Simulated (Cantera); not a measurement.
Input: 1 mol TiCl₄, 20 mol H₂, 55 mol N₂, held at 1448 K and 38.0 Pa.

Cantera equilibrium calculation (NASA polynomials, part measured and part estimated; ideal gas, pure solids and liquids). Candidate condensed phases: NH₄Cl, Ti, TiCl₂, TiCl₃, TiCl₄, TiN; 17 gas species. TiN: taken at fixed stoichiometry. Rates play no part.

Base state: N₂ 0.712, H₂ 0.235, HCl 0.0521, H 0.000229, Cl 4.14e-5, TiCl₃ 3.61e-5 (mole fractions); condensed: TiN(s).

What changes in the equilibrium state with this change: temperature from 1448 K to 2000 K?


```csv
species,before,after
N₂,0.712,0.697
H₂,0.235,0.216
HCl,0.0521,0.0401
H,0.000229,0.0387
TiCl₂,6.01e-6,0.00220
TiCl,2.10e-9,0.000847
Ti,<1e-9,0.000206
Cl,4.14e-5,0.00536
TiCl₃,3.61e-5,0.000104
"TiN(s), mol",0.997,0.736
```
The tables' values for TiCl₂ are old estimates; treat these amounts as uncertain.
